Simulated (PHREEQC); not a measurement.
0.41 g of hydrous ferric oxide (600 m²/g; 0.2 weak and 0.005 strong sites per Fe, Dzombak-Morel constants, diffuse double layer) in 1 kg of water with 0.005 mol/kgw of an inert sodium salt and 2.1e-06 mol PbCl2 and 5.6e-05 mol NaH2PO4, at 25 °C; the pH is set by adding NaOH or the inert anion's acid. Oxygen is held at 0.21 atm. No CO2 enters from the air. Nothing may precipitate in this run.

Base run: PHREEQC, ion-association model, wateq4f.dat. Each further column changes one thing. The table gives P sorbed (%).

| pH | base | no electrostatic term (-no_edl) | background salt from 0.005 to 0.0005 mol/kgw | oxide from 0.41 to 2 g/kgw | 0.00013 mol/kgw Ag2SO4 added |
|---|---|---|---|---|---|
| 4 | 100.0 | 95.7 | 100.0 | 100.0 | 100.0 |
| 4.67 | 100.0 | 95.9 | 100.0 | 100.0 | 100.0 |
| 5.33 | 100.0 | 96.5 | 100.0 | 100.0 | 100.0 |
| 6 | 100.0 | 97.8 | 100.0 | 100.0 | 100.0 |
| 6.67 | 100.0 | 99.0 | 100.0 | 100.0 | 100.0 |
| 7.33 | 99.9 | 99.4 | 99.9 | 100.0 | 99.9 |
| 8 | 99.1 | 99.3 | 99.3 | 99.9 | 99.0 |
| 8.67 | 87.6 | 99.0 | 88.6 | 98.3 | 84.9 |
| 9.33 | 38.2 | 97.7 | 38.0 | 77.9 | 33.7 |
| 10 | 4.8 | 92.1 | 4.1 | 19.5 | 4.3 |
| 10.67 | 0.4 | 72.2 | 0.3 | 1.9 | 0.4 |
| 11.33 | 0.0 | 33.6 | 0.0 | 0.2 | 0.0 |
| 12 | 0.0 | 5.6 | 0.0 | 0.0 | 0.0 |

H3PO4, which wateq4f.dat lacks, is added to it with the constant of phreeqc.dat. The database has no phosphate complexes of Pb. In at least one series the solution becomes supersaturated in solids that the run did not let form, among them Cerargyrite. The database has no phosphate complexes of Pb, Ag.
